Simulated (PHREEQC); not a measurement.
PHREEQC input (ion-association model, wateq4f.dat):

```
SOLUTION 1
  temp 25
  units mmol/kgw
  pH 7 charge
  Si 1.1
  Na 3.84
  Br 1.5
  As(3) 0.14
END
```

Output:

```
Initial solution 1.

-----------------------------Solution composition------------------------------

	Elements           Molality       Moles

	As(3)             1.400e-04   1.400e-04
	Br                1.500e-03   1.500e-03
	Na                3.840e-03   3.840e-03
	Si                1.100e-03   1.100e-03

----------------------------Description of solution----------------------------

                                       pH  =  11.032      Charge balance
                                       pe  =   4.000
                        Activity of water  =   1.000
                 Ionic strength (mol/kgw)  =   3.849e-03
                       Mass of water (kg)  =   1.000e+00
                 Total alkalinity (eq/kg)  =   2.340e-03
                       Temperature (°C)  =  25.00
                  Electrical balance (eq)  =  -6.308e-14
 Percent error, 100*(Cat-|An|)/(Cat+|An|)  =  -0.00
                               Iterations  =   7
                                  Total H  = 1.110172e+02
                                  Total O  = 5.551219e+01

----------------------------Distribution of species----------------------------

                                               Log       Log       Log    mole V
   Species          Molality    Activity  Molality  Activity     Gamma  cm³/mol

   OH-             1.153e-03   1.077e-03    -2.938    -2.968    -0.030     (0)
   H+              9.881e-12   9.291e-12   -11.005   -11.032    -0.027      0.00
   H2O             5.551e+01   9.999e-01     1.744    -0.000     0.000     18.07
As(3)         1.400e-04
   H2AsO3-         1.383e-04   1.293e-04    -3.859    -3.888    -0.029     (0)
   H3AsO3          1.695e-06   1.697e-06    -5.771    -5.770     0.000     (0)
   HAsO3-2         3.633e-08   2.776e-08    -7.440    -7.557    -0.117     (0)
   AsO3-3          1.092e-12   5.962e-13   -11.962   -12.225    -0.263     (0)
   H4AsO3+         8.353e-18   7.810e-18   -17.078   -17.107    -0.029     (0)
Br            1.500e-03
   Br-             1.500e-03   1.402e-03    -2.824    -2.853    -0.029     (0)
H(0)          1.221e-33
   H2              6.106e-34   6.111e-34   -33.214   -33.214     0.000     (0)
Na            3.840e-03
   Na+             3.840e-03   3.592e-03    -2.416    -2.445    -0.029     (0)
O(0)          2.230e-26
   O2              1.115e-26   1.116e-26   -25.953   -25.952     0.000     (0)
Si            1.100e-03
   H3SiO4-         1.030e-03   9.631e-04    -2.987    -3.016    -0.029     (0)
   H4SiO4          6.063e-05   6.069e-05    -4.217    -4.217     0.000     (0)
   H2SiO4-2        9.168e-06   7.051e-06    -5.038    -5.152    -0.114     (0)

------------------------------Saturation indices-------------------------------

  Phase               SI** log IAP   log K(298 K,   1 atm)

  Arsenolite      -10.16    -11.54   -1.38  As2O3
  As_native       -38.33    -50.87  -12.53  As
  Chalcedony       -0.67     -4.22   -3.55  SiO2
  Claudetite      -10.20    -11.54   -1.34  As2O3
  Cristobalite     -0.63     -4.22   -3.59  SiO2
  H2(g)           -30.06    -33.21   -3.15  H2
  H2O(g)           -1.51     -0.00    1.51  H2O
  O2(g)           -23.06    -25.95   -2.89  O2
  Quartz           -0.24     -4.22   -3.98  SiO2
  Silicagel        -1.20     -4.22   -3.02  SiO2
  SiO2(a)          -1.51     -4.22   -2.71  SiO2

**For a gas, SI = log10(fugacity). Fugacity = pressure * phi / 1 atm.
  For ideal gases, phi = 1.
```

No solid was allowed to form. Rows of some solids may be left out of the saturation table. The pe isn't typed and stays at its default of 4, so the indices of metals, sulfur and redox gases mean little.
